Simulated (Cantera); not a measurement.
Cantera run, input and output.

```python
import numpy as np
import cantera as ct

gas = ct.Solution("gri30.yaml")
gas.TPX = 425, 35000, {'C2H6': 1, 'O2': 4.02, 'N2': 15.1}
flame = ct.FreeFlame(gas, width=0.083)
flame.set_refine_criteria(ratio=3, slope=0.08, curve=0.16)
flame.transport_model = "mixture-averaged"
flame.solve(loglevel=0, auto=True)
z, T = flame.grid, flame.T
thick = (T[-1] - T[0]) / np.gradient(T, z).max()
show = ['C2H6', 'O2', 'C2H', 'CO2', 'HCO', 'CH2CO']
print(f"laminar burning velocity  {flame.velocity[0] * 100:.3f} cm/s")
print(f"burnt temperature         {T[-1]:.1f} K")
print(f"thermal thickness         {thick * 1e3:.4f} mm")
print(f"grid points               {len(z)}")
z0 = z[flame.heat_release_rate.argmax()]
print(f"{'z/mm':>9s}{'T/K':>9s}{'u/(m/s)':>9s}" + "".join(f"{s:>11s}" for s in show))
rows = []
for k in (-3, -2, -1.5, -1, -0.5, -0.25, 0, 0.25, 0.5, 1, 2, 4, 8):
    zz = z0 + k * thick
    rows.append([k * thick, np.interp(zz, z, T), np.interp(zz, z, flame.velocity),
                 *(np.interp(zz, z, flame.X[gas.species_index(s)]) for s in show)])
    print(f"{rows[-1][0] * 1e3:9.3f}{rows[-1][1]:9.1f}{rows[-1][2]:9.3f}" + "".join(f"{x:11.3e}" for x in rows[-1][3:]))
```

Result:

```
laminar burning velocity  81.108 cm/s
burnt temperature         2202.6 K
thermal thickness         0.8803 mm
grid points               148
     z/mm      T/K  u/(m/s)       C2H6         O2        C2H        CO2        HCO      CH2CO
   -2.641    425.1    0.812  4.967e-02  1.997e-01  8.410e-30  8.964e-08  1.429e-20  1.035e-09
   -1.761    426.0    0.815  4.961e-02  1.994e-01  2.322e-26  1.830e-06  2.719e-17  2.605e-08
   -1.320    430.7    0.825  4.949e-02  1.987e-01  6.384e-24  1.401e-05  5.561e-15  2.384e-07
   -0.880    472.9    0.911  4.867e-02  1.948e-01  1.658e-19  2.104e-04  2.815e-11  4.817e-06
   -0.440    823.6    1.620  3.739e-02  1.648e-01  3.855e-12  3.787e-03  3.080e-07  1.303e-04
   -0.220   1229.0    2.464  1.835e-02  1.265e-01  4.733e-09  1.092e-02  1.218e-05  4.534e-04
    0.000   1615.8    3.293  1.655e-03  8.215e-02  4.787e-07  2.348e-02  7.764e-05  6.276e-04
    0.220   1758.7    3.591  8.546e-06  5.650e-02  3.689e-07  3.791e-02  1.909e-05  1.425e-04
    0.440   1793.6    3.650  9.986e-09  4.685e-02  1.835e-08  4.952e-02  9.222e-07  8.801e-06
    0.880   1833.4    3.709  1.139e-13  4.090e-02  2.104e-11  6.248e-02  2.805e-08  2.271e-08
    1.761   1885.5    3.794  9.674e-20  3.774e-02  7.820e-16  7.033e-02  1.693e-08  2.706e-12
    3.521   1951.4    3.910  3.390e-26  3.559e-02  1.181e-21  7.387e-02  1.040e-08  1.756e-17
    7.042   2027.5    4.042 -5.862e-30  3.322e-02  7.439e-25  7.761e-02  5.151e-09  2.206e-20
```

Detailed kinetics in Cantera: GRI-Mech 3.0 (53 species, 325 reactions). Burning velocities carry a grid error of a few per cent, more on coarse grids.
